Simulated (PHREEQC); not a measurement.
PHREEQC input (ion-association model, wateq4f.dat):

```
SOLUTION 1
  temp 39
  units mmol/kgw
  pH 7 charge
  Na 4.52
  Si 0.2
  C(4) 0.11
END
```

Output:

```
Initial solution 1.

-----------------------------Solution composition------------------------------

	Elements           Molality       Moles

	C(4)              1.100e-04   1.100e-04
	Na                4.520e-03   4.520e-03
	Si                2.000e-04   2.000e-04

----------------------------Description of solution----------------------------

                                       pH  =  11.152      Charge balance
                                       pe  =   4.000
                        Activity of water  =   1.000
                 Ionic strength (mol/kgw)  =   4.604e-03
                       Mass of water (kg)  =   1.000e+00
                 Total alkalinity (eq/kg)  =   4.520e-03
                       Total CO2 (mol/kg)  =   1.100e-04
                       Temperature (°C)  =  39.00
                  Electrical balance (eq)  =  -1.714e-12
 Percent error, 100*(Cat-|An|)/(Cat+|An|)  =  -0.00
                               Iterations  =   8
                                  Total H  = 1.110172e+02
                                  Total O  = 5.551146e+01

----------------------------Distribution of species----------------------------

                                               Log       Log       Log    mole V
   Species          Molality    Activity  Molality  Activity     Gamma  cm³/mol

   OH-             4.109e-03   3.809e-03    -2.386    -2.419    -0.033     (0)
   H+              7.538e-12   7.043e-12   -11.123   -11.152    -0.030      0.00
   H2O             5.551e+01   9.998e-01     1.744    -0.000     0.000     18.15
C(4)          1.100e-04
   CO3-2           9.026e-05   6.743e-05    -4.045    -4.171    -0.127     (0)
   NaCO3-          1.110e-05   1.032e-05    -4.955    -4.986    -0.032     (0)
   HCO3-           8.623e-06   8.017e-06    -5.064    -5.096    -0.032     (0)
   NaHCO3          1.885e-08   1.887e-08    -7.725    -7.724     0.000     (0)
   CO2             1.124e-10   1.126e-10    -9.949    -9.949     0.000     (0)
H(0)          6.141e-34
   H2              3.070e-34   3.074e-34   -33.513   -33.512     0.000     (0)
Na            4.520e-03
   Na+             4.509e-03   4.186e-03    -2.346    -2.378    -0.032     (0)
   NaCO3-          1.110e-05   1.032e-05    -4.955    -4.986    -0.032     (0)
   NaHCO3          1.885e-08   1.887e-08    -7.725    -7.724     0.000     (0)
O(0)          1.822e-21
   O2              9.111e-22   9.121e-22   -21.040   -21.040     0.000     (0)
Si            2.000e-04
   H3SiO4-         1.894e-04   1.757e-04    -3.723    -3.755    -0.033     (0)
   H4SiO4          5.369e-06   5.374e-06    -5.270    -5.270     0.000     (0)
   H2SiO4-2        5.256e-06   3.927e-06    -5.279    -5.406    -0.127     (0)

------------------------------Saturation indices-------------------------------

  Phase               SI** log IAP   log K(312 K,   1 atm)

  Chalcedony       -1.87     -5.27   -3.40  SiO2
  CO2(g)           -8.33     -9.95   -1.62  CO2
  Cristobalite     -1.86     -5.27   -3.41  SiO2
  H2(g)           -30.30    -33.51   -3.21  H2
  H2O(g)           -1.16     -0.00    1.16  H2O
  Nahcolite        -7.05     -7.47   -0.43  NaHCO3
  Natron           -8.13     -8.93   -0.79  Na2CO3:10H2O
  O2(g)           -18.06    -21.04   -2.98  O2
  Quartz           -1.49     -5.27   -3.78  SiO2
  Silicagel        -2.40     -5.27   -2.87  SiO2
  SiO2(a)          -2.67     -5.27   -2.60  SiO2
  Thermonatrite    -8.96     -8.93    0.03  Na2CO3:H2O
  Trona           -15.01    -16.40   -1.39  NaHCO3:Na2CO3:2H2O

**For a gas, SI = log10(fugacity). Fugacity = pressure * phi / 1 atm.
  For ideal gases, phi = 1.
```

No solid was allowed to form. Constants without temperature data keep their 25 °C values here. Rows of some solids may be left out of the saturation table. The pe isn't typed and stays at its default of 4, so the indices of metals, sulfur and redox gases mean little. Solids whose constants lack an enthalpy keep their 25 °C log K in the table.
